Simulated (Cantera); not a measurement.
## Gas-phase reforming

An isothermal, constant-pressure homogeneous reactor starts with CH4 : H2O = 1 : 1.9 (molar parts), at 1823 K and 3750 Torr.

Cantera simulation using GRI-Mech 3.0 (53 species, 325 reactions); the numbers are that mechanism's predictions, not measurements.

```tsv
t (s)	x CH4	x H2O	x H2O2	x C2H2	x O	x C2H	x CH2O
5.00e-6	0.342	0.655	3.62e-11	1.41e-6	1.63e-9	3.16e-12	3.47e-6
3.66e-5	0.318	0.648	1.27e-10	0.00106	5.32e-9	4.53e-9	7.74e-5
0.000268	0.203	0.587	7.84e-11	0.0419	2.32e-9	1.50e-7	4.48e-5
0.00196	0.0739	0.497	4.51e-11	0.0865	1.08e-9	2.73e-7	1.04e-5
0.0143	0.0328	0.371	2.07e-11	0.0627	8.34e-10	1.79e-7	2.61e-6
0.105	0.0158	0.220	5.53e-12	0.0122	6.57e-10	3.02e-8	6.35e-7
0.766	0.000746	0.171	3.07e-12	2.42e-5	5.55e-10	5.74e-11	2.60e-7
5.61	1.09e-6	0.170	3.04e-12	8.66e-11	5.54e-10	<1e-12	2.47e-7
41.0	1.09e-6	0.170	3.04e-12	8.66e-11	5.54e-10	<1e-12	2.47e-7
300	1.09e-6	0.170	3.04e-12	8.66e-11	5.54e-10	<1e-12	2.47e-7
```
x: mole fraction; the columns are a selection and need not sum to one.

Equilibrium at this temperature and pressure: CH4 1.22e-6, H2O 0.170, H2O2 3.04e-12, C2H2 1.03e-10, O 5.54e-10, C2H <1e-12, CH2O 2.47e-7 (gas phase only).
